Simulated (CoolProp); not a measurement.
The fluid at 293.15 K and 0.322 MPa expands adiabatically to 0.022 MPa with isentropic efficiency 0.9. The same conditions are run with several fluids, on thermodynamics alone (safety and materials aside).

Computed with CoolProp (reference Helmholtz-energy equation of state of each fluid (propylene: Lemmon 2013; fluoroethane (R161): Wu 2012; R143a: Lemmon and Jacobsen 2000; R1234yf: Lemmon 2022; methane: Setzmann 1991)).

Problem. Rank propylene, fluoroethane (R161), R143a, R1234yf, methane by work (kJ/kg), highest first.

Solution. methane (268), propylene (112), fluoroethane (R161) (97.1), R143a (57.9), R1234yf (43.9)

| fluid | final temperature (K) | final phase | final density (kg/m³) |
|---|---|---|---|
| propylene | 204.6 | gas | 0.550 |
| fluoroethane (R161) | 207.0 | two-phase, vapour fraction 0.978 | 0.635 |
| R143a | 218.1 | gas | 1.03 |
| R1234yf | 233.4 | gas | 1.31 |
| methane | 165.7 | gas | 0.257 |
